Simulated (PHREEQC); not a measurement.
PHREEQC input (ion-association model, phreeqc.dat):

```
SOLUTION 1
  temp 45
  units mol/kgw
  pH 7 charge
  Cl 0.52
  Ca 0.26
  S(6) 0.0029
  Na 0.0058
  Si 3.9e-05
END
```

Output (species under 1e-10 mol/kgw left out):

```
Initial solution 1.

-----------------------------Solution composition------------------------------

	Elements           Molality       Moles

	Ca                2.600e-01   2.600e-01
	Cl                5.200e-01   5.200e-01
	Na                5.800e-03   5.800e-03
	S(6)              2.900e-03   2.900e-03
	Si                3.900e-05   3.900e-05

----------------------------Description of solution----------------------------

                                       pH  =   6.570      Charge balance
                                       pe  =   4.000
    Specific Conductance (µS/cm,  45°C)  = 58688
                        Density (g/cm³)  =   1.01339
                               Volume (L)  =   1.01568
                        Activity of water  =   0.987
                 Ionic strength (mol/kgw)  =   7.814e-01
                       Mass of water (kg)  =   1.000e+00
                 Total alkalinity (eq/kg)  =  -8.583e-17
                       Temperature (°C)  =  45.00
                  Electrical balance (eq)  =  -1.444e-14
 Percent error, 100*(Cat-|An|)/(Cat+|An|)  =  -0.00
                               Iterations  =   6
                                  Total H  = 1.110126e+02
                                  Total O  = 5.551797e+01

----------------------------Distribution of species----------------------------

                                               Log       Log       Log    mole V
   Species          Molality    Activity  Molality  Activity     Gamma  cm³/mol

   H+              3.616e-07   2.689e-07    -6.442    -6.570    -0.129      0.00
   OH-             2.518e-07   1.480e-07    -6.599    -6.830    -0.231     -1.95
   H2O             5.551e+01   9.866e-01     1.744    -0.006     0.000     18.19
Ca            2.600e-01
   Ca+2            2.582e-01   6.056e-02    -0.588    -1.218    -0.630    -16.33
   CaSO4           1.814e-03   2.171e-03    -2.741    -2.663     0.078      8.08
   CaOH+           4.908e-08   3.687e-08    -7.309    -7.433    -0.124     (0)
   CaHSO4+         7.094e-09   5.329e-09    -8.149    -8.273    -0.124     (0)
Cl            5.200e-01
   Cl-             5.200e-01   3.182e-01    -0.284    -0.497    -0.213     19.16
Na            5.800e-03
   Na+             5.794e-03   4.112e-03    -2.237    -2.386    -0.149      0.25
   NaSO4-          6.169e-06   4.066e-06    -5.210    -5.391    -0.181     21.36
S(6)          2.900e-03
   CaSO4           1.814e-03   2.171e-03    -2.741    -2.663     0.078      8.08
   SO4-2           1.080e-03   1.752e-04    -2.967    -3.757    -0.790     19.85
   NaSO4-          6.169e-06   4.066e-06    -5.210    -5.391    -0.181     21.36
   HSO4-           9.744e-09   7.319e-09    -8.011    -8.136    -0.124     42.02
   CaHSO4+         7.094e-09   5.329e-09    -8.149    -8.273    -0.124     (0)
Si            3.900e-05
   H4SiO4          3.892e-05   4.660e-05    -4.410    -4.332     0.078     50.76
   H3SiO4-         7.747e-08   4.719e-08    -7.111    -7.326    -0.215     29.11

------------------------------Saturation indices-------------------------------

  Phase               SI** log IAP   log K(318 K,   1 atm)

  Chalcedony       -0.99     -4.32   -3.33  SiO2
  Gypsum           -0.38     -4.99   -4.61  CaSO4:2H2O
  H2(g)           -21.24    -24.37   -3.13  H2
  H2O(g)           -1.03     -0.01    1.03  H2O
  Halite           -4.47     -2.88    1.59  NaCl
  O2(g)           -34.59    -37.60   -3.01  O2
  Quartz           -0.62     -4.32   -3.70  SiO2
  SiO2(a)          -1.76     -4.32   -2.56  SiO2

**For a gas, SI = log10(fugacity). Fugacity = pressure * phi / 1 atm.
  For ideal gases, phi = 1.
```

Precipitation was switched off in this run. Caution: at this ionic strength the ion-association model is outside its range; a Pitzer model would be the better tool where its parameters exist. Constants without temperature data keep their 25 °C values here. Rows of some solids may be left out of the saturation table. The pe isn't typed and stays at its default of 4, so the indices of metals, sulfur and redox gases mean little. Solids whose constants lack an enthalpy keep their 25 °C log K in the table.
